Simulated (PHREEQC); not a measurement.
PHREEQC input (ion-association model, wateq4f.dat):

```
SOLUTION 1
  temp 9
  units mol/kgw
  pH 7 charge
  S(-2) 0.00027
  Cl 0.00013
  As(3) 0.00036
  Na 0.00036
END
```

Output (species under 1e-08 mol/kgw left out):

```
Initial solution 1.

-----------------------------Solution composition------------------------------

	Elements           Molality       Moles

	As(3)             3.600e-04   3.600e-04
	Cl                1.300e-04   1.300e-04
	Na                3.600e-04   3.600e-04
	S(-2)             2.700e-04   2.700e-04

----------------------------Description of solution----------------------------

                                       pH  =   9.091      Charge balance
                                       pe  =   4.000
                        Activity of water  =   1.000
                 Ionic strength (mol/kgw)  =   3.600e-04
                       Mass of water (kg)  =   1.000e+00
                 Total alkalinity (eq/kg)  =   2.300e-04
                       Temperature (°C)  =   9.00
                  Electrical balance (eq)  =  -1.483e-19
 Percent error, 100*(Cat-|An|)/(Cat+|An|)  =  -0.00
                               Iterations  =   9
                                  Total H  = 1.110133e+02
                                  Total O  = 5.550706e+01

----------------------------Distribution of species----------------------------

                                               Log       Log       Log    mole V
   Species          Molality    Activity  Molality  Activity     Gamma  cm³/mol

   OH-             3.369e-06   3.298e-06    -5.472    -5.482    -0.009     (0)
   H2O             5.551e+01   1.000e+00     1.744    -0.000     0.000     18.02
As(3)         3.600e-04
   H3AsO3          1.626e-04   1.626e-04    -3.789    -3.789     0.000     (0)
   AsS(OH)(HS)-    1.202e-04   1.177e-04    -3.920    -3.929    -0.009     (0)
   H2AsO3-         7.720e-05   7.558e-05    -4.112    -4.122    -0.009     (0)
Cl            1.300e-04
   Cl-             1.300e-04   1.273e-04    -3.886    -3.895    -0.009     (0)
Na            3.600e-04
   Na+             3.600e-04   3.525e-04    -3.444    -3.453    -0.009     (0)
S(-2)         2.700e-04
   AsS(OH)(HS)-    1.202e-04   1.177e-04    -3.920    -3.929    -0.009     (0)
   HS-             2.921e-05   2.860e-05    -4.534    -4.544    -0.009     (0)
   H2S             3.539e-07   3.540e-07    -6.451    -6.451     0.000     (0)

------------------------------Saturation indices-------------------------------

  Phase               SI** log IAP   log K(282 K,   1 atm)

  Arsenolite       -5.90     -7.58   -1.68  As2O3
  As2S3(am)        -1.16    -48.48  -47.33  As2S3
  As_native       -29.39    -43.06  -13.68  As
  Claudetite       -5.96     -7.58   -1.62  As2O3
  H2(g)           -26.18    -29.26   -3.08  H2
  H2O(g)           -1.95     -0.00    1.95  H2O
  H2S(g)           -5.64     -6.45   -0.81  H2S
  Halite           -8.89     -7.35    1.54  NaCl
  O2(g)           -36.56    -39.32   -2.76  O2
  Orpiment          0.43    -48.48  -48.91  As2S3
  Realgar          -9.29    -30.51  -21.23  AsS
  Sulfur           14.48     -0.87  -15.35  S

**For a gas, SI = log10(fugacity). Fugacity = pressure * phi / 1 atm.
  For ideal gases, phi = 1.
```

No solid was allowed to form. Examples of supersaturated solids here: Orpiment (slow to form). Others may be too. At this temperature some constants are extrapolated from 25 °C, and those without enthalpy data are left unchanged. The polysulfide entries of wateq4f.dat were taken out for this run. Rows of some solids may be left out of the saturation table. The pe isn't typed and stays at its default of 4, so the indices of metals, sulfur and redox gases mean little. Solids whose constants lack an enthalpy keep their 25 °C log K in the table.
